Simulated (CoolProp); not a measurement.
The fluid at 320.47 K and 0.602 MPa is throttled through a valve to 0.148 MPa with no heat exchange. The same conditions are run with several fluids, on thermodynamics alone (safety and materials aside).

Computed with CoolProp (reference Helmholtz-energy equation of state of each fluid (R227EA: Lemmon 2016; dry air: Lemmon 2000; CHF3 (R23): Penoncello 2003; R22: Kamei 1995; CF3OCH3 (HFE-143m): Akasaka 2012)). Blends and air are pseudo-pure fits.

```tsv
fluid	temperature change (K)	final density (kg/m³)
R227EA	-7.4	10.0
dry air	-0.9	1.61
CHF3 (R23)	…	…
R22	-8.4	5.02
CF3OCH3 (HFE-143m)	…	5.91
```

Complete the blanks.


- CHF3 (R23), temperature change (K): -4.8
- CHF3 (R23), final density (kg/m³): 3.98
- CF3OCH3 (HFE-143m), temperature change (K): -9.3
